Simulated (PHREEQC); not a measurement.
A solution holds 94 mmol/kgw NaH2PO4, 140 mmol/kgw H2SO4 and 0.84 mmol/kgw NiSO4, at 20 °C. Closed to the air; pH follows from the charge balance.

Equilibrium calculation in PHREEQC: ion-association model, wateq4f.dat.

Q: Give the saturation index SI = log(IAP/K) of Mirabilite (Na2SO4:10H2O), Morenosite (NiSO4:7H2O), before anything precipitates. Which could form?

A: Mirabilite -3.02; Morenosite -3.39. All of them are undersaturated. (pH 1.11.)

H3PO4, which wateq4f.dat lacks, is added to it with the constant of phreeqc.dat. The database has no phosphate complexes of Ni.
